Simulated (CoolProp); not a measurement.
The fluid at 398.95 K and 19.2 MPa flows at 0.14 m/s in a round tube of 20 mm bore and 0.25 µm roughness, fully developed (64/Re and Nu = 3.66 if laminar; Colebrook and Gnielinski if turbulent). The same conditions are run with several fluids, on thermodynamics alone (safety and materials aside).

The numbers come from the reference Helmholtz-energy equation of state of each fluid (CHF3 (R23): Penoncello 2003; c-C4F8 (RC318): Platzer 1990; methane: Setzmann 1991; R407C: Lemmon 2003) in CoolProp. The equations of Platzer and Polt are older, rougher fits. Blends and air are pseudo-pure fits.

Problem. Rank CHF3 (R23), c-C4F8 (RC318), methane, R407C by Reynolds number, highest first.

Solution. CHF3 (R23) (38700), R407C (29100), c-C4F8 (RC318) (18500), methane (14800)

```
fluid           Darcy friction factor  pressure drop (Pa/m)  heat-transfer coefficient (W/(m² K))  mass flow (kg/h)
--------------  ---------------------  --------------------  ------------------------------------  ----------------
CHF3 (R23)                     0.0222                  6.33                                   304              92.2
c-C4F8 (RC318)                 0.0264                  16.7                                   316               204
methane                        0.0279                  1.30                                   141              15.1
R407C                          0.0237                  10.2                                   400               139
```

Transport values come from each fluid's own correlations; those of c-C4F8 (RC318) are estimates that may be off by 10 % or more.
